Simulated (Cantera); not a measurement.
Source: NASA polynomial tables (part measured, part estimated), evaluated in Cantera. Values are per mole of reaction as written; species without (g) are pure solids or liquids, kept so even where they would boil at 1 bar.

Problem. Between 300 and 1475 K, where is each reaction favourable under standard conditions?
- 3 Mg(g) + O₃(g) ⇌ 3 MgO

Solution. 
- 3 Mg(g) + O₃(g) ⇌ 3 MgO: ΔG° is -2206 kJ at 300 K and -1526 kJ at 1475 K; it stays negative (K > 1). ΔH° is -2348 kJ and ΔS° -557 J/K at 1475 K.
